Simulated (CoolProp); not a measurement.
A single-stage vapour-compression cycle with CHF3 (R23): evaporating at 206.15 K (dew point), condensing at 272.15 K (bubble point), superheat 8 K, subcooling 0 K, compressor efficiency 0.75, no pressure losses. Each further row changes one setting.

The numbers come from the reference Helmholtz-energy equation of state, Penoncello 2003 in CoolProp.

```tsv
case	cooling COP	pressure ratio	discharge temperature (K)	refrigerating effect (kJ/kg)	volumetric capacity (kJ/m³)
as stated	1.49	10.8	358.1	138	1290
evaporating temperature 211.15 K	1.70	8.53	349.2	140	(withheld)
condensing temperature 267.15 K	1.70	9.41	(withheld)	146	1370
subcooling 5 K	(withheld)	10.8	358.1	146	1380
superheat 18 K	1.48	10.8	(withheld)	145	1290
compressor efficiency 0.65	1.29	10.8	373.4	138	1290
```

Complete the blanks.


- evaporating temperature 211.15 K, volumetric capacity (kJ/m³): 1640
- condensing temperature 267.15 K, discharge temperature (K): 348.8
- subcooling 5 K, cooling COP: 1.58
- superheat 18 K, discharge temperature (K): 371.5
